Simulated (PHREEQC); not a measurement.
Part of a PHREEQC output (Pitzer model, pitzer.dat) (species under 1e-09 mol/kgw left out):

```
Initial solution 1.

-----------------------------Solution composition------------------------------

	Elements           Molality       Moles

	Cl                2.400e+00   2.400e+00
	K                 8.100e-02   8.100e-02
	S(6)              4.050e-02   4.050e-02

----------------------------Description of solution----------------------------

                                       pH  =  -0.730      Charge balance
                                       pe  =   4.000
    Specific Conductance (µS/cm,  20°C)  = 451207
                        Density (g/cm³)  =   1.04216
                               Volume (L)  =   1.05028
                        Activity of water  =   0.896
                 Ionic strength (mol/kgw)  =   2.461e+00
                       Mass of water (kg)  =   1.000e+00
                 Total alkalinity (eq/kg)  =  -2.400e+00
                       Temperature (°C)  =  20.00
                  Electrical balance (eq)  =   2.779e-11
 Percent error, 100*(Cat-|An|)/(Cat+|An|)  =   0.00
                               Iterations  =  24
                         Gamma iterations  =   5
                      Osmotic coefficient  =   1.24724
                         Density of water  =   0.99820
                                  Total H  = 1.134124e+02
                                  Total O  = 5.566822e+01

----------------------------Distribution of species----------------------------

                                                    MacInnes  MacInnes
                                MacInnes       Log       Log       Log    mole V
   Species          Molality    Activity  Molality  Activity     Gamma  cm³/mol

   H+              2.370e+00   5.365e+00     0.375     0.730     0.355      0.00
   H2O             5.551e+01   8.959e-01     1.744    -0.048     0.000     18.05
Cl            2.400e+00
   Cl-             2.400e+00   1.356e+00     0.380     0.132    -0.248     19.24
K             8.100e-02
   K+              8.100e-02   8.516e-02    -1.092    -1.070     0.022     10.44
S(6)          4.050e-02
   HSO4-           3.028e-02   2.470e-02    -1.519    -1.607    -0.088     41.12
   SO4-2           1.022e-02   5.546e-05    -1.991    -4.256    -2.265     21.54

------------------------------Saturation indices-------------------------------

  Phase               SI** log IAP   log K(293 K,   1 atm)

  Arcanite         -4.45     -6.40   -1.95  K2SO4
  H2O(g)           -1.68     -0.05    1.63  H2O
  Misenite        -23.17    -33.97  -10.81  K8H6(SO4)7
  Sylvite          -1.78     -0.94    0.84  KCl

**For a gas, SI = log10(fugacity). Fugacity = pressure * phi / 1 atm.
  For ideal gases, phi = 1.
```

**Question.** What share of the S does its main species hold, and what mean charge does dissolved S carry?

**Answer.** HSO4- holds 75 % of the S; over all its species the charge per S is -1.25.

This is a speciation only: nothing precipitates in the calculation. In brines, pH and single-ion activities rest on the MacInnes convention. Rows of some solids may be left out of the saturation table. The pe isn't typed and stays at its default of 4, so the indices of metals, sulfur and redox gases mean little.
